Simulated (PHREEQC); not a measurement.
Part of a PHREEQC output (ion-association model, wateq4f.dat) (species under 1e-09 mol/kgw left out):

```
Initial solution 1.

-----------------------------Solution composition------------------------------

	Elements           Molality       Moles

	Al                3.060e-02   3.060e-02
	S(6)              4.590e-02   4.590e-02

----------------------------Description of solution----------------------------

                                       pH  =   3.659      Charge balance
                                       pe  =   4.000
                        Activity of water  =   0.999
                 Ionic strength (mol/kgw)  =   5.675e-02
                       Mass of water (kg)  =   1.000e+00
                 Total alkalinity (eq/kg)  =  -1.018e-11
                       Temperature (°C)  =  55.00
                  Electrical balance (eq)  =  -2.450e-11
 Percent error, 100*(Cat-|An|)/(Cat+|An|)  =  -0.00
                               Iterations  =  12
                                  Total H  = 1.110136e+02
                                  Total O  = 5.569040e+01

----------------------------Distribution of species----------------------------

                                               Log       Log       Log    mole V
   Species          Molality    Activity  Molality  Activity     Gamma  cm³/mol

   H+              2.605e-04   2.191e-04    -3.584    -3.659    -0.075      0.00
   H2O             5.551e+01   9.992e-01     1.744    -0.000     0.000     18.28
Al            3.060e-02
   AlSO4+          2.220e-02   1.785e-02    -1.654    -1.748    -0.095     (0)
   Al(SO4)2-       4.725e-03   3.799e-03    -2.326    -2.420    -0.095     (0)
   Al+3            3.163e-03   6.683e-04    -2.500    -3.175    -0.675     (0)
   AlOH+2          4.354e-04   1.900e-04    -3.361    -3.721    -0.360     (0)
   Al(OH)2+        7.492e-05   6.089e-05    -4.125    -4.215    -0.090     (0)
   AlHSO4+2        1.202e-06   5.025e-07    -5.920    -6.299    -0.379     (0)
   Al(OH)3         2.435e-07   2.467e-07    -6.613    -6.608     0.006     (0)
   Al(OH)4-        4.967e-09   3.993e-09    -8.304    -8.399    -0.095     (0)
S(6)          4.590e-02
   AlSO4+          2.220e-02   1.785e-02    -1.654    -1.748    -0.095     (0)
   SO4-2           1.392e-02   5.931e-03    -1.856    -2.227    -0.371     (0)
   Al(SO4)2-       4.725e-03   3.799e-03    -2.326    -2.420    -0.095     (0)
   HSO4-           3.243e-04   2.607e-04    -3.489    -3.584    -0.095     (0)
   AlHSO4+2        1.202e-06   5.025e-07    -5.920    -6.299    -0.379     (0)

------------------------------Saturation indices-------------------------------

  Phase               SI** log IAP   log K(328 K,   1 atm)

  Al(OH)3(a)       -1.22      7.80    9.02  Al(OH)3
  Basaluminite     -1.04     21.66   22.70  Al4(OH)10SO4
  Boehmite          1.11      7.80    6.70  AlOOH
  Diaspore          2.58      7.80    5.23  AlOOH
  Gibbsite          1.22      7.80    6.58  Al(OH)3
  H2(g)           -15.32    -18.59   -3.27  H2
  H2O(g)           -0.81     -0.00    0.80  H2O
  Jurbanite         1.49     -1.74   -3.23  AlOHSO4
  O2(g)           -43.36    -46.41   -3.05  O2

**For a gas, SI = log10(fugacity). Fugacity = pressure * phi / 1 atm.
  For ideal gases, phi = 1.
```

**Question.** What share of the S does its main species hold, and what mean charge does dissolved S carry?

**Answer.** AlSO4+ holds 48 % of the S; over all its species the charge per S is -0.23.

Precipitation was switched off in this run. The solution is supersaturated, for example in Boehmite (slow to form), Gibbsite (slow to form), so a real one may precipitate; this is no full list. Constants without temperature data keep their 25 °C values here. Rows of some solids may be left out of the saturation table. The pe isn't typed and stays at its default of 4, so the indices of metals, sulfur and redox gases mean little. Solids whose constants lack an enthalpy keep their 25 °C log K in the table.
